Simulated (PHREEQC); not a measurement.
PHREEQC input (ion-association model, wateq4f.dat):

```
SOLUTION 1
  temp 75
  units mmol/kgw
  pH 7 charge
  N(5) 44.152
  Pb 22
  Cl 0.22
  Na 0.22
  Cu(2) 0.076
END
```

Output:

```
Initial solution 1.

-----------------------------Solution composition------------------------------

	Elements           Molality       Moles

	Cl                2.200e-04   2.200e-04
	Cu(2)             7.600e-05   7.600e-05
	N(5)              4.415e-02   4.415e-02
	Na                2.200e-04   2.200e-04
	Pb                2.200e-02   2.200e-02

----------------------------Description of solution----------------------------

                                       pH  =   4.768      Charge balance
                                       pe  =   4.000
                        Activity of water  =   0.999
                 Ionic strength (mol/kgw)  =   5.804e-02
                       Mass of water (kg)  =   1.000e+00
                 Total alkalinity (eq/kg)  =  -2.310e-15
                       Temperature (°C)  =  75.00
                  Electrical balance (eq)  =  -2.656e-13
 Percent error, 100*(Cat-|An|)/(Cat+|An|)  =  -0.00
                               Iterations  =   7
                                  Total H  = 1.110125e+02
                                  Total O  = 5.563869e+01

----------------------------Distribution of species----------------------------

                                               Log       Log       Log    mole V
   Species          Molality    Activity  Molality  Activity     Gamma  cm³/mol

   H+              2.045e-05   1.707e-05    -4.689    -4.768    -0.079      0.00
   OH-             1.457e-08   1.142e-08    -7.836    -7.942    -0.106     (0)
   H2O             5.551e+01   9.989e-01     1.744    -0.000     0.000     18.48
Cl            2.200e-04
   Cl-             1.218e-04   9.561e-05    -3.914    -4.019    -0.105     (0)
   PbCl+           9.814e-05   7.800e-05    -4.008    -4.108    -0.100     (0)
   CuCl+           8.667e-08   6.842e-08    -7.062    -7.165    -0.103     (0)
   PbCl2           5.241e-09   5.311e-09    -8.281    -8.275     0.006     (0)
   CuCl2           5.508e-12   5.582e-12   -11.259   -11.253     0.006     (0)
   PbCl3-          6.610e-13   5.253e-13   -12.180   -12.280    -0.100     (0)
   PbCl4-2         8.379e-17   3.343e-17   -16.077   -16.476    -0.399     (0)
   CuCl3-          5.122e-18   4.044e-18   -17.291   -17.393    -0.103     (0)
   CuCl4-2         1.273e-23   5.222e-24   -22.895   -23.282    -0.387     (0)
Cu(2)         7.600e-05
   Cu+2            7.583e-05   3.267e-05    -4.120    -4.486    -0.366     (0)
   CuCl+           8.667e-08   6.842e-08    -7.062    -7.165    -0.103     (0)
   Cu2(OH)2+2      2.814e-08   1.123e-08    -7.551    -7.950    -0.399     (0)
   CuOH+           2.422e-08   1.912e-08    -7.616    -7.719    -0.103     (0)
   Cu(OH)2         2.307e-09   2.338e-09    -8.637    -8.631     0.006     (0)
   CuCl2           5.508e-12   5.582e-12   -11.259   -11.253     0.006     (0)
   Cu(OH)3-        1.037e-17   8.243e-18   -16.984   -17.084    -0.100     (0)
   CuCl3-          5.122e-18   4.044e-18   -17.291   -17.393    -0.103     (0)
   CuCl4-2         1.273e-23   5.222e-24   -22.895   -23.282    -0.387     (0)
   Cu(OH)4-2       2.412e-25   9.625e-26   -24.618   -25.017    -0.399     (0)
H(0)          2.658e-21
   H2              1.329e-21   1.347e-21   -20.877   -20.871     0.006     (0)
N(5)          4.415e-02
   NO3-            4.005e-02   3.113e-02    -1.397    -1.507    -0.109     (0)
   PbNO3+          4.106e-03   3.264e-03    -2.387    -2.486    -0.100     (0)
Na            2.200e-04
   Na+             2.200e-04   1.754e-04    -3.658    -3.756    -0.098     (0)
O(0)          2.982e-37
   O2              1.491e-37   1.511e-37   -36.826   -36.821     0.006     (0)
Pb            2.200e-02
   Pb+2            1.776e-02   7.087e-03    -1.750    -2.150    -0.399     (0)
   PbNO3+          4.106e-03   3.264e-03    -2.387    -2.486    -0.100     (0)
   PbCl+           9.814e-05   7.800e-05    -4.008    -4.108    -0.100     (0)
   PbOH+           1.018e-05   8.087e-06    -4.992    -5.092    -0.100     (0)
   Pb2OH+3         1.014e-05   1.283e-06    -4.994    -5.892    -0.898     (0)
   Pb3(OH)4+2      8.500e-09   3.391e-09    -8.071    -8.470    -0.399     (0)
   PbCl2           5.241e-09   5.311e-09    -8.281    -8.275     0.006     (0)
   Pb(OH)2         1.817e-10   1.841e-10    -9.741    -9.735     0.006     (0)
   PbCl3-          6.610e-13   5.253e-13   -12.180   -12.280    -0.100     (0)
   Pb(OH)3-        1.557e-16   1.237e-16   -15.808   -15.908    -0.100     (0)
   PbCl4-2         8.379e-17   3.343e-17   -16.077   -16.476    -0.399     (0)
   Pb(OH)4-2       4.157e-23   1.659e-23   -22.381   -22.780    -0.399     (0)

------------------------------Saturation indices-------------------------------

  Phase               SI** log IAP   log K(348 K,   1 atm)

  Atacamite        -4.06      1.31    5.37  Cu2(OH)3Cl
  Cotunnite        -6.01    -10.19   -4.18  PbCl2
  Cu(OH)2          -1.99      5.05    7.03  Cu(OH)2
  Cu2(OH)3NO3      -3.59      3.82    7.41  Cu2(OH)3NO3
  H2(g)           -17.54    -20.87   -3.34  H2
  H2O(g)           -0.40     -0.00    0.40  H2O
  Halite           -9.45     -7.78    1.68  NaCl
  Litharge         -3.61      7.39   11.00  PbO
  Massicot         -3.76      7.39   11.14  PbO
  Melanothallite  -14.96    -12.52    2.43  CuCl2
  Minium          -23.18     39.69   62.87  Pb3O4
  O2(g)           -33.72    -36.82   -3.10  O2
  Pb(OH)2           0.71      7.39    6.68  Pb(OH)2
  Pb2O(OH)2       -11.43     14.77   26.20  PbO:Pb(OH)2
  Pb2O3           -28.73     32.31   61.04  Pb2O3
  PbMetal         -14.46    -10.15    4.31  Pb
  PbO:0.3H2O       -5.59      7.39   12.98  PbO:0.33H2O
  Plattnerite     -16.93     24.92   41.85  PbO2
  Tenorite         -0.97      5.05    6.02  CuO

**For a gas, SI = log10(fugacity). Fugacity = pressure * phi / 1 atm.
  For ideal gases, phi = 1.
```

Precipitation was switched off in this run. Examples of supersaturated solids here: Pb(OH)2. Others may be too. At this temperature some constants are extrapolated from 25 °C, and those without enthalpy data are left unchanged. Rows of some solids may be left out of the saturation table. The pe isn't typed and stays at its default of 4, so the indices of metals, sulfur and redox gases mean little. Solids whose constants lack an enthalpy keep their 25 °C log K in the table.
